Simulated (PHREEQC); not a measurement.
## Alkaline etch or developer (model solution)

Consider water at 25 °C and 100 atm with 0.00275 mol TMAH and 0.0014 mol Na2SiO3 per kg of water. Closed to the air; pH follows from the charge balance.

All values are PHREEQC results (ion-association model, phreeqc.dat), not measurements.

**Question.** Give the saturation index SI = log(IAP/K) of Chalcedony (SiO2), Quartz (SiO2), before anything precipitates. Which could form?

**Answer.** Chalcedony -1.12; Quartz -0.69. All of them are undersaturated. (pH 11.54.)

Under pressure, the constants of complexes without a molar volume in the database are unreliable. (CH3)4N+ isn't in the database: it is added as a free cation with an ion size of 4 Å.
